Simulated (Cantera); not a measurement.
A closed system holds: 1 mol SiC, 0.049 mol CO₂, 54 mol N₂, held at 975 K and 75.0 Torr.

Cantera equilibrium calculation (NASA polynomials, part measured and part estimated; ideal gas, pure solids and liquids). Candidate condensed phases: C, Si, SiC, SiO₂, Si₂N₂O, Si₃N₄; 34 gas species. N₂ is the only nitrogen source here; it is nearly inert below about 1500 K, so the nitride shown seldom forms there in practice. Kinetics and transport are ignored.

Base state: N₂ 1.00 (mole fractions); condensed: C(graphite) + Si₂N₂O(s) + Si₃N₄(s).

**Question.** What changes in the equilibrium state with this change: temperature from 975 K to 1750 K?

**Answer.** 
```csv
species,before,after
N₂,1.00,0.998
CO,<1e-9,0.00155
SiO,<1e-9,0.000263
"C(graphite), mol",1.05,0
"Si₂N₂O(s), mol",0.0980,0
"Si₃N₄(s), mol",0.268,0.00683
"SiC(s), mol",0,0.965
```
Mutual solubility and eutectic melting of coexisting phases are not modelled.
